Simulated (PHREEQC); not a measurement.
PHREEQC input (ion-association model, phreeqc.dat):

```
SOLUTION 1
  temp 25
  units mol/kgw
  pH 7 charge
  N(5) 0.52
  Cu(2) 0.26
  Cl 0.06
  Fe(3) 0.02
END
```

Output (species under 1e-08 mol/kgw left out):

```
Initial solution 1.

-----------------------------Solution composition------------------------------

	Elements           Molality       Moles

	Cl                6.000e-02   6.000e-02
	Cu(2)             2.600e-01   2.600e-01
	Fe(3)             2.000e-02   2.000e-02
	N(5)              5.200e-01   5.200e-01

----------------------------Description of solution----------------------------

                                       pH  =   2.265      Charge balance
                                       pe  =   4.000
    Specific Conductance (µS/cm,  25°C)  = 39955
                        Density (g/cm³)  =   1.03827
                               Volume (L)  =   1.01336
                        Activity of water  =   0.985
                 Ionic strength (mol/kgw)  =   8.654e-01
                       Mass of water (kg)  =   1.000e+00
                 Total alkalinity (eq/kg)  =  -4.000e-02
                       Temperature (°C)  =  25.00
                  Electrical balance (eq)  =   4.595e-13
 Percent error, 100*(Cat-|An|)/(Cat+|An|)  =   0.00
                               Iterations  =  12
                                  Total H  = 1.110270e+02
                                  Total O  = 5.707349e+01

----------------------------Distribution of species----------------------------

                                               Log       Log       Log    mole V
   Species          Molality    Activity  Molality  Activity     Gamma  cm³/mol

   H+              7.271e-03   5.434e-03    -2.138    -2.265    -0.127      0.00
   H2O             5.551e+01   9.855e-01     1.744    -0.006     0.000     18.07
Cl            6.000e-02
   Cl-             4.897e-02   3.018e-02    -1.310    -1.520    -0.210     18.89
   CuCl+           7.180e-03   4.392e-03    -2.144    -2.357    -0.213      2.17
   FeCl+2          3.475e-03   6.168e-04    -2.459    -3.210    -0.751     (0)
   FeCl2+          1.281e-04   8.315e-05    -3.892    -4.080    -0.188     (0)
   CuCl2           5.832e-05   7.118e-05    -4.234    -4.148     0.087     31.02
   FeCl3           2.056e-07   2.510e-07    -6.687    -6.600     0.087     (0)
   CuCl3-          1.246e-08   7.622e-09    -7.904    -8.118    -0.213     (0)
Cu(2)         2.600e-01
   Cu+2            2.528e-01   5.407e-02    -0.597    -1.267    -0.670    -25.19
   CuCl+           7.180e-03   4.392e-03    -2.144    -2.357    -0.213      2.17
   CuCl2           5.832e-05   7.118e-05    -4.234    -4.148     0.087     31.02
   CuOH+           1.603e-07   9.805e-08    -6.795    -7.009    -0.213     (0)
   CuCl3-          1.246e-08   7.622e-09    -7.904    -8.118    -0.213     (0)
   Cu2(OH)2+2      1.195e-08   4.207e-09    -7.922    -8.376    -0.454     (0)
Fe(3)         2.000e-02
   Fe+3            9.312e-03   6.768e-04    -2.031    -3.170    -1.139     (0)
   FeOH+2          4.464e-03   7.925e-04    -2.350    -3.101    -0.751     (0)
   FeCl+2          3.475e-03   6.168e-04    -2.459    -3.210    -0.751     (0)
   Fe2(OH)2+4      1.102e-03   1.690e-05    -2.958    -4.772    -1.814     (0)
   FeCl2+          1.281e-04   8.315e-05    -3.892    -4.080    -0.188     (0)
   Fe3(OH)4+5      1.149e-04   1.681e-07    -3.940    -6.775    -2.835     (0)
   Fe(OH)2+        7.187e-05   4.759e-05    -4.143    -4.322    -0.179     (0)
   FeCl3           2.056e-07   2.510e-07    -6.687    -6.600     0.087     (0)
N(5)          5.200e-01
   NO3-            5.200e-01   2.941e-01    -0.284    -0.532    -0.248     30.41

------------------------------Saturation indices-------------------------------

  Phase               SI** log IAP   log K(298 K,   1 atm)

  Fe(OH)3(a)       -1.28      3.61    4.89  Fe(OH)3
  Goethite          4.61      3.61   -1.00  FeOOH
  H2(g)           -12.58    -15.68   -3.10  H2
  H2O(g)           -1.51     -0.01    1.50  H2O
  Hematite         11.24      7.23   -4.01  Fe2O3
  O2(g)           -58.14    -61.03   -2.89  O2

**For a gas, SI = log10(fugacity). Fugacity = pressure * phi / 1 atm.
  For ideal gases, phi = 1.
```

No solid was allowed to form. Examples of supersaturated solids here: Hematite (slow to form), Goethite (slow to form). Others may be too. Ionic strength above about 0.7 mol/kgw puts this run outside the model's range. Rows of some solids may be left out of the saturation table. The pe isn't typed and stays at its default of 4, so the indices of metals, sulfur and redox gases mean little. The printed conductance leaves out ions that have no diffusion coefficient in the database.
